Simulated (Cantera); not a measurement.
Dilute partial oxidation

A perfectly stirred reactor is fed with C2H4 : O2 : N2 = 0.006 : 0.0089 : 1 (molar parts), at 9.87 atm; it is held at 1050 K, and followed from long to short residence time.

Detailed kinetics in Cantera: GRI-Mech 3.0 (53 species, 325 reactions). GRI-Mech 3.0 was tuned for natural gas; its chemistry of ethylene as a main component is partial and can be far from experiment.

| τ (s) | x C2H4 | x O2 | x CH2CO | x HCO | x H |
|---|---|---|---|---|---|
| 8.7 | 0.000751 | 0.000140 | 2.95e-5 | 1.42e-10 | 3.14e-8 |
| 3.7 | 0.000880 | 0.000215 | 4.01e-5 | 3.01e-10 | 4.68e-8 |
| 1.6 | 0.00103 | 0.000324 | 5.38e-5 | 6.36e-10 | 6.90e-8 |
| 0.65 | 0.00121 | 0.000499 | 7.32e-5 | 1.42e-9 | 1.05e-7 |
| 0.28 | 0.00139 | 0.000737 | 9.69e-5 | 2.99e-9 | 1.54e-7 |
| 0.12 | 0.00160 | 0.00108 | 0.000127 | 6.16e-9 | 2.28e-7 |
| 0.049 | 0.00185 | 0.00157 | 0.000168 | 1.28e-8 | 3.39e-7 |
| 0.021 | 0.00216 | 0.00221 | 0.000214 | 2.43e-8 | 4.82e-7 |
| 0.0088 | 0.00259 | 0.00308 | 0.000269 | 4.39e-8 | 6.60e-7 |
| 0.0037 | 0.00318 | 0.00425 | 0.000321 | 7.12e-8 | 8.30e-7 |
| 0.0016 | 0.00397 | 0.00570 | 0.000341 | 9.40e-8 | 9.02e-7 |
x: mole fraction; the columns are a selection and need not sum to one.
